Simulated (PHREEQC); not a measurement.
Model water analysis in mg/L, 10 °C, pH 6.36, pe 0.3:

| constituent | mg/L |
|---|---|
| Na | 363 |
| K | 9.19 |
| Ca | 384 |
| Mg | 129 |
| Cl | 378 |
| S(6) as SO4 | 699 |
| Alkalinity as HCO3 | 1190 |
| Ba | 1.89 |
| Fe(2) | 9.24 |
| N(-3) as NH4 | 7.37 |

Valence states are taken as typed.

Computed with PHREEQC (ion-association model, phreeqc.dat).

Task: The ionic strength comes out as 0.0575 mol/kgw. What activity coefficients do SO4-2, FeHCO3+, MgHCO3+, K+, Cl- get?

Result: SO4-2 0.45, FeHCO3+ 0.82, MgHCO3+ 0.81, K+ 0.81, Cl- 0.81.

Precipitation was switched off in this run. The solution is supersaturated, for example in Barite, Siderite, so a real one may precipitate; this is no full list. Constants without temperature data keep their 25 °C values here.
